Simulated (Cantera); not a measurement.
Cantera run, input and output.

```python
import numpy as np
import cantera as ct

gas = ct.Solution("gri30.yaml")
gas.TPX = 1550, 560000, {'C2H4': 0.37, 'O2': 2.73, 'N2': 10.3}
reactor = ct.IdealGasConstPressureReactor(gas, energy="on", clone=False)
net = ct.ReactorNet([reactor])
net.rtol, net.atol = 1e-08, 1e-16
show = ['C2H4', 'O2', 'HCO', 'CH3', 'NO', 'CO']
times = np.geomspace(5e-06, 2, 16)

steps = ct.SolutionArray(gas, extra=["t"])
rows = []
print(f"{'t/s':>10s}{'T/K':>9s}{'P/Pa':>11s}" + "".join(f"{s:>11s}" for s in show))
for t in times:
    while net.time < t:
        t_next = net.step()
        steps.append(gas.state, t=t_next)
    rows.append([np.interp(t, steps.t, y) for y in (steps.T, steps.P, *steps(*show).X.T)])
    print(f"{t:10.3e}{rows[-1][0]:9.1f}{rows[-1][1]:11.4g}" + "".join(f"{x:11.3e}" for x in rows[-1][2:]))
rate = np.gradient(steps.T, steps.t)
print("integrator steps:", len(steps.t))
if steps.T.max() > steps.T[0] + 200:
    print(f"time of steepest temperature rise: {steps.t[rate.argmax()]:.4e} s")
gas.TPX = 1550, 560000, {'C2H4': 0.37, 'O2': 2.73, 'N2': 10.3}
gas.equilibrate("HP")
print(f"equilibrium (HP): T = {gas.T:.1f} K  " + "  ".join(f"{s} {gas[s].X[0]:.3e}" for s in show))
```

It prints:

```
       t/s      T/K       P/Pa       C2H4         O2        HCO        CH3         NO         CO
 5.000e-06   1550.5    5.6e+05  2.739e-02  2.035e-01  1.557e-06  6.608e-05  3.225e-12  1.029e-04
 1.182e-05   2107.2    5.6e+05  9.774e-14  1.276e-01  7.088e-08  5.148e-09  6.894e-06  3.280e-02
 2.792e-05   2351.6    5.6e+05  3.704e-25  1.192e-01  5.348e-09  1.829e-16  7.251e-05  8.191e-03
 6.598e-05   2440.3    5.6e+05 -1.217e-27  1.194e-01  4.941e-10  2.915e-18  1.768e-04  2.861e-03
 1.559e-04   2454.6    5.6e+05  8.554e-27  1.193e-01  2.490e-10  1.333e-18  3.341e-04  1.907e-03
 3.684e-04   2454.2    5.6e+05  8.684e-30  1.192e-01  2.440e-10  8.354e-19  6.801e-04  1.884e-03
 8.706e-04   2452.6    5.6e+05  8.410e-30  1.188e-01  2.406e-10  8.179e-19  1.470e-03  1.872e-03
 2.057e-03   2449.3    5.6e+05  7.849e-30  1.179e-01  2.335e-10  7.809e-19  3.188e-03  1.845e-03
 4.861e-03   2443.0    5.6e+05  6.860e-30  1.163e-01  2.202e-10  7.139e-19  6.460e-03  1.796e-03
 1.149e-02   2434.3    5.6e+05  5.672e-30  1.141e-01  2.031e-10  6.290e-19  1.096e-02  1.729e-03
 2.714e-02   2428.4    5.6e+05  4.972e-30  1.126e-01  1.922e-10  5.762e-19  1.400e-02  1.685e-03
 6.414e-02   2427.4    5.6e+05  4.861e-30  1.124e-01  1.904e-10  5.676e-19  1.452e-02  1.678e-03
 1.516e-01   2427.4    5.6e+05  4.860e-30  1.124e-01  1.903e-10  5.675e-19  1.453e-02  1.678e-03
 3.582e-01   2427.4    5.6e+05  4.860e-30  1.124e-01  1.903e-10  5.675e-19  1.453e-02  1.678e-03
 8.464e-01   2427.4    5.6e+05  4.860e-30  1.124e-01  1.903e-10  5.675e-19  1.453e-02  1.678e-03
 2.000e+00   2427.4    5.6e+05  4.860e-30  1.124e-01  1.903e-10  5.675e-19  1.453e-02  1.678e-03
integrator steps: 1571
time of steepest temperature rise: 8.6284e-06 s
equilibrium (HP): T = 2427.4 K  C2H4 6.436e-30  O2 1.124e-01  HCO 1.903e-10  CH3 8.626e-19  NO 1.453e-02  CO 1.678e-03
```

Detailed kinetics in Cantera: GRI-Mech 3.0 (53 species, 325 reactions). GRI-Mech 3.0 was tuned for natural gas; its chemistry of ethylene as a main component is partial and can be far from experiment.
